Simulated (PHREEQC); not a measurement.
Part of a PHREEQC output (ion-association model, wateq4f.dat) (species under 1e-09 mol/kgw left out):

```
Initial solution 1.

-----------------------------Solution composition------------------------------

	Elements           Molality       Moles

	Na                2.040e-01   2.040e-01
	P                 6.800e-02   6.800e-02

----------------------------Description of solution----------------------------

                                       pH  =  11.317      Charge balance
                                       pe  =   4.000
                        Activity of water  =   0.995
                 Ionic strength (mol/kgw)  =   3.367e-01
                       Mass of water (kg)  =   1.000e+00
                 Total alkalinity (eq/kg)  =   1.360e-01
                       Temperature (°C)  =  62.00
                  Electrical balance (eq)  =  -3.224e-11
 Percent error, 100*(Cat-|An|)/(Cat+|An|)  =  -0.00
                               Iterations  =   9
                                  Total H  = 1.110783e+02
                                  Total O  = 5.581117e+01

----------------------------Distribution of species----------------------------

                                               Log       Log       Log    mole V
   Species          Molality    Activity  Molality  Activity     Gamma  cm³/mol

   OH-             3.295e-02   2.131e-02    -1.482    -1.671    -0.189     (0)
   H2O             5.551e+01   9.949e-01     1.744    -0.002     0.000     18.34
Na            2.040e-01
   Na+             2.013e-01   1.413e-01    -0.696    -0.850    -0.154     (0)
   NaHPO4-         2.696e-03   1.885e-03    -2.569    -2.725    -0.155     (0)
P             6.800e-02
   PO4-3           3.505e-02   1.237e-03    -1.455    -2.908    -1.452     (0)
   HPO4-2          3.026e-02   6.844e-03    -1.519    -2.165    -0.646     (0)
   NaHPO4-         2.696e-03   1.885e-03    -2.569    -2.725    -0.155     (0)
   H2PO4-          6.312e-07   4.415e-07    -6.200    -6.355    -0.155     (0)

------------------------------Saturation indices-------------------------------

  Phase               SI** log IAP   log K(335 K,   1 atm)

  H2(g)           -30.63    -33.93   -3.29  H2
  H2O(g)           -0.66     -0.00    0.66  H2O
  O2(g)           -10.84    -13.91   -3.07  O2

**For a gas, SI = log10(fugacity). Fugacity = pressure * phi / 1 atm.
  For ideal gases, phi = 1.
```

Task: What share of the P does its main species hold, and what mean charge does dissolved P carry?

Result: PO4-3 holds 52 % of the P; over all its species the charge per P is -2.48.

Precipitation was switched off in this run. H3PO4, which wateq4f.dat lacks, is added to it with the constant of phreeqc.dat. Away from 25 °C the constants follow the database's enthalpies or fits; those with neither stay at their 25 °C values. Rows of some solids may be left out of the saturation table. The pe isn't typed and stays at its default of 4, so the indices of metals, sulfur and redox gases mean little. Solids whose constants lack an enthalpy keep their 25 °C log K in the table.
